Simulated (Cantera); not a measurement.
Input: 1 mol HF, 0.47 mol SO2, 2 mol O2, at 450 °C and 56.0 bar.

Equilibrium computed with Cantera from the NASA thermochemical tables; the gas is ideal and each condensed phase is pure. Candidate condensed phases: H2O, H2SO4, S; 43 gas species. The ideal-gas law is rough above about 30 bar. Rates play no part.

Base state: O2 0.609, HF 0.216, HSO3F 0.0846, SO3 0.0465, SO2F2 0.0216, H2O 0.0122, H2SO4 0.00939, H2F2 0.000402 (mole fractions); condensed: gas only.

What changes in the equilibrium state with this change: temperature from 450 °C to 3002 °C?


```json
[
 {"species": "O2", "before": "0.609", "after": "0.547"},
 {"species": "HF", "before": "0.216", "after": "0.267"},
 {"species": "SO2", "before": "4.79e-5", "after": "0.128"},
 {"species": "HSO3F", "before": "0.0846", "after": "5.39e-8"},
 {"species": "O", "before": "<1e-9", "after": "0.0266"},
 {"species": "F", "before": "<1e-9", "after": "0.0150"},
 {"species": "SO2F2", "before": "0.0216", "after": "7.80e-7"},
 {"species": "SO3", "before": "0.0465", "after": "0.000468"},
 {"species": "H2O", "before": "0.0122", "after": "0.00337"},
 {"species": "H2SO4", "before": "0.00939", "after": "<1e-9"},
 {"species": "OH", "before": "<1e-9", "after": "0.00778"}
]
```
